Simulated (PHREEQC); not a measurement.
Part of a PHREEQC output (ion-association model, phreeqc.dat) (species under 1e-09 mol/kgw left out):

```
Initial solution 1.

-----------------------------Solution composition------------------------------

	Elements           Molality       Moles

	B                 1.300e-01   1.300e-01
	F                 1.338e-02   1.338e-02
	N(-3)             1.960e-03   1.960e-03
	S(6)              1.600e-02   1.600e-02
	Si                9.800e-04   9.800e-04

----------------------------Description of solution----------------------------

                                       pH  =   1.672      Charge balance
                                       pe  =   4.000
    Specific Conductance (µS/cm,  25°C)  = 9014
                        Density (g/cm³)  =   1.00133
                               Volume (L)  =   1.00851
                        Activity of water  =   0.997
                 Ionic strength (mol/kgw)  =   3.338e-02
                       Mass of water (kg)  =   1.000e+00
                 Total alkalinity (eq/kg)  =  -4.342e-02
                       Temperature (°C)  =  25.00
                  Electrical balance (eq)  =   8.314e-15
 Percent error, 100*(Cat-|An|)/(Cat+|An|)  =   0.00
                               Iterations  =  10
                                  Total H  = 1.114408e+02
                                  Total O  = 5.595575e+01

----------------------------Distribution of species----------------------------

                                               Log       Log       Log    mole V
   Species          Molality    Activity  Molality  Activity     Gamma  cm³/mol

   H+              2.446e-02   2.128e-02    -1.612    -1.672    -0.061      0.00
   H2O             5.551e+01   9.970e-01     1.744    -0.001     0.000     18.07
B             1.300e-01
   H3BO3           1.268e-01   1.278e-01    -0.897    -0.894     0.003     39.23
   BF4-            2.313e-03   1.952e-03    -2.636    -2.710    -0.074     (0)
   BF3OH-          4.964e-04   4.189e-04    -3.304    -3.378    -0.074     (0)
   BF2(OH)2-       3.958e-04   3.340e-04    -3.403    -3.476    -0.074     (0)
   BF(OH)3-        3.230e-06   2.726e-06    -5.491    -5.564    -0.074     (0)
   H2BO3-          4.094e-09   3.455e-09    -8.388    -8.462    -0.074     (0)
F             1.338e-02
   BF4-            2.313e-03   1.952e-03    -2.636    -2.710    -0.074     (0)
   HF              1.697e-03   1.710e-03    -2.770    -2.767     0.003     12.50
   BF3OH-          4.964e-04   4.189e-04    -3.304    -3.378    -0.074     (0)
   BF2(OH)2-       3.958e-04   3.340e-04    -3.403    -3.476    -0.074     (0)
   F-              6.399e-05   5.359e-05    -4.194    -4.271    -0.077     -1.17
   SiF6-2          1.401e-05   7.239e-06    -4.854    -5.140    -0.287     43.14
   BF(OH)3-        3.230e-06   2.726e-06    -5.491    -5.564    -0.074     (0)
   HF2-            4.166e-07   3.516e-07    -6.380    -6.454    -0.074     22.20
N(-3)         1.960e-03
   NH4+            1.874e-03   1.555e-03    -2.727    -2.808    -0.081     18.08
   NH4SO4-         8.600e-05   7.258e-05    -4.065    -4.139    -0.074     37.83
S(6)          1.600e-02
   HSO4-           8.881e-03   7.495e-03    -2.052    -2.125    -0.074     40.42
   SO4-2           7.033e-03   3.623e-03    -2.153    -2.441    -0.288     15.08
   NH4SO4-         8.600e-05   7.258e-05    -4.065    -4.139    -0.074     37.83
Si            9.800e-04
   H4SiO4          9.660e-04   9.734e-04    -3.015    -3.012     0.003     52.08
   SiF6-2          1.401e-05   7.239e-06    -4.854    -5.140    -0.287     43.14

------------------------------Saturation indices-------------------------------

  Phase               SI** log IAP   log K(298 K,   1 atm)

  Chalcedony        0.54     -3.01   -3.55  SiO2
  H2(g)           -11.39    -14.49   -3.10  H2
  H2O(g)           -1.50     -0.00    1.50  H2O
  NH3(g)          -12.18    -10.38    1.80  NH3
  O2(g)           -60.50    -63.39   -2.89  O2
  Quartz            0.97     -3.01   -3.98  SiO2
  SiO2(a)          -0.30     -3.01   -2.71  SiO2

**For a gas, SI = log10(fugacity). Fugacity = pressure * phi / 1 atm.
  For ideal gases, phi = 1.
```

Problem. What share of the Si does its main species hold, and what mean charge does dissolved Si carry?

Solution. H4SiO4 holds 99 % of the Si; over all its species the charge per Si is -0.03.

Precipitation was switched off in this run. Saturation is exceeded, for instance for Quartz (slow to form), Chalcedony (slow to form); the values hold only as long as no solid forms. SiF6-2 is the database's only silicon fluoride. Real BF4- forms and hydrolyses slowly; the run takes it at equilibrium. Rows of some solids may be left out of the saturation table. The pe isn't typed and stays at its default of 4, so the indices of metals, sulfur and redox gases mean little. The printed conductance leaves out ions that have no diffusion coefficient in the database.
